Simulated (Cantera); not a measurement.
An adiabatic, constant-volume homogeneous reactor starts with C₂H₄ : O₂ : N₂ = 1 : 3 : 11.3 (molar parts), at 975 K and 18.0 bar. Integrator tolerance rtol = 1e-08.

Cantera simulation using GRI-Mech 3.0 (53 species, 325 reactions); the numbers are that mechanism's predictions, not measurements. GRI-Mech 3.0 was tuned for natural gas; its chemistry of ethylene as a main component is partial and can be far from experiment. The pressure lies above the range GRI-Mech 3.0 was tuned for (to about 10 atm). Below about 1000 K GRI-Mech 3.0 lacks low-temperature oxidation paths. Above 3000 K some thermodynamic fits are extrapolated.

Task: What does this change do: pressure from 18.0 bar to 5.10 bar?

Result: 
| quantity | before | after |
|---|---|---|
| time of steepest temperature rise | 53.8 ms | 0.222 s |
| temperature at 0.600 s | 3090 K | 2995 K |
| equilibrium temperature | 3090 K | 2995 K |
| x(C₂H₄) at 0.600 s | <1e-12 (gas-phase equilibrium <1e-12) | <1e-12 (gas-phase equilibrium <1e-12) |
| x(O₂) at 0.600 s | 0.0144 (gas-phase equilibrium 0.0144) | 0.0174 (gas-phase equilibrium 0.0174) |
| x(H₂O) at 0.600 s | 0.112 (gas-phase equilibrium 0.112) | 0.108 (gas-phase equilibrium 0.108) |
| x(H₂) at 0.600 s | 0.00736 (gas-phase equilibrium 0.00736) | 0.00899 (gas-phase equilibrium 0.00899) |
| x(O) at 0.600 s | 0.00240 (gas-phase equilibrium 0.00240) | 0.00367 (gas-phase equilibrium 0.00367) |
| x(OH) at 0.600 s | 0.0125 (gas-phase equilibrium 0.0125) | 0.0146 (gas-phase equilibrium 0.0146) |
